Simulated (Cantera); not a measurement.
Standard-state values (1 bar) from the NASA 1993 polynomials, evaluated with Cantera. Values are per mole of reaction as written; species without (g) are pure solids or liquids, kept so even where they would boil at 1 bar.

Q: Between 823 and 1023 K, where is each reaction favourable under standard conditions?
- 3 B₂O₂(g) + O₃(g) → 3 B₂O₃(g)
- 3 N(g) + 12 F(g) + 6 B₂O₃ → 3 NO₂(g) + 4 B₃O₃F₃(g)

A: 
- 3 B₂O₂(g) + O₃(g) → 3 B₂O₃(g): ΔG° is -1184 kJ at 823 K and -1160 kJ at 1023 K; it stays negative (K > 1). ΔH° is -1285 kJ and ΔS° -123 J/K at 1023 K.
- 3 N(g) + 12 F(g) + 6 B₂O₃ → 3 NO₂(g) + 4 B₃O₃F₃(g): ΔG° is -3543 kJ at 823 K and -3349 kJ at 1023 K; it stays negative (K > 1). ΔH° is -4360 kJ and ΔS° -987 J/K at 1023 K.
